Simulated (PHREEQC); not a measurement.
0.29 g of hydrous ferric oxide (600 m²/g; 0.2 weak and 0.005 strong sites per Fe, Dzombak-Morel constants, diffuse double layer) in 1 kg of water with 0.05 mol/kgw of an inert sodium salt and 0.54 mmol/kgw NaF and 0.0011 mmol/kgw CuCl2, at 25 °C; the pH is set by adding NaOH or the inert anion's acid. O2 is buffered at 0.21 atm. No CO2 enters from the air. No solid was allowed to form.

Base run: PHREEQC, ion-association model, wateq4f.dat. Each further column changes one thing. The table gives F sorbed (%).

```json
[
 {"pH": "3", "base": "49.2", "no electrostatic term (-no_edl)": "0.6", "background salt from 0.05 to 0.005 mol/kgw": "70.2", "oxide from 0.29 to 1.4 g/kgw": "92.7", "0.00053 mol/kgw CuSO4 added": "?"},
 {"pH": "3.75", "base": "54.6", "no electrostatic term (-no_edl)": "1.1", "background salt from 0.05 to 0.005 mol/kgw": "71.9", "oxide from 0.29 to 1.4 g/kgw": "95.1", "0.00053 mol/kgw CuSO4 added": "18.4"},
 {"pH": "4.5", "base": "50.4", "no electrostatic term (-no_edl)": "1.3", "background salt from 0.05 to 0.005 mol/kgw": "?", "oxide from 0.29 to 1.4 g/kgw": "93.4", "0.00053 mol/kgw CuSO4 added": "19.5"},
 {"pH": "4.88", "base": "45.7", "no electrostatic term (-no_edl)": "1.3", "background salt from 0.05 to 0.005 mol/kgw": "56.8", "oxide from 0.29 to 1.4 g/kgw": "91.0", "0.00053 mol/kgw CuSO4 added": "18.2"},
 {"pH": "5.62", "base": "33.2", "no electrostatic term (-no_edl)": "1.3", "background salt from 0.05 to 0.005 mol/kgw": "41.0", "oxide from 0.29 to 1.4 g/kgw": "80.9", "0.00053 mol/kgw CuSO4 added": "12.0"},
 {"pH": "6.38", "base": "19.3", "no electrostatic term (-no_edl)": "1.4", "background salt from 0.05 to 0.005 mol/kgw": "24.1", "oxide from 0.29 to 1.4 g/kgw": "59.6", "0.00053 mol/kgw CuSO4 added": "?"},
 {"pH": "7.12", "base": "8.4", "no electrostatic term (-no_edl)": "1.6", "background salt from 0.05 to 0.005 mol/kgw": "10.5", "oxide from 0.29 to 1.4 g/kgw": "32.1", "0.00053 mol/kgw CuSO4 added": "5.9"},
 {"pH": "7.5", "base": "4.8", "no electrostatic term (-no_edl)": "1.7", "background salt from 0.05 to 0.005 mol/kgw": "5.8", "oxide from 0.29 to 1.4 g/kgw": "19.8", "0.00053 mol/kgw CuSO4 added": "5.5"},
 {"pH": "8.25", "base": "1.2", "no electrostatic term (-no_edl)": "1.6", "background salt from 0.05 to 0.005 mol/kgw": "1.4", "oxide from 0.29 to 1.4 g/kgw": "5.7", "0.00053 mol/kgw CuSO4 added": "?"},
 {"pH": "9", "base": "0.3", "no electrostatic term (-no_edl)": "?", "background salt from 0.05 to 0.005 mol/kgw": "0.3", "oxide from 0.29 to 1.4 g/kgw": "1.4", "0.00053 mol/kgw CuSO4 added": "0.8"}
]
```

Question: Complete the blanks.

Answer: 
- 3, 0.00053 mol/kgw CuSO4 added: 12.3
- 4.5, background salt from 0.05 to 0.005 mol/kgw: 63.6
- 6.38, 0.00053 mol/kgw CuSO4 added: 7.7
- 8.25, 0.00053 mol/kgw CuSO4 added: 3.0
- 9, no electrostatic term (-no_edl): 0.9

The database's constant for dissolved Cu(OH)2 is higher than later reviews accept. The oxide is taken as insoluble; below pH 4 it would dissolve. In at least one series the solution becomes supersaturated in solids that the run did not let form, among them Tenorite, Brochantite, Antlerite.
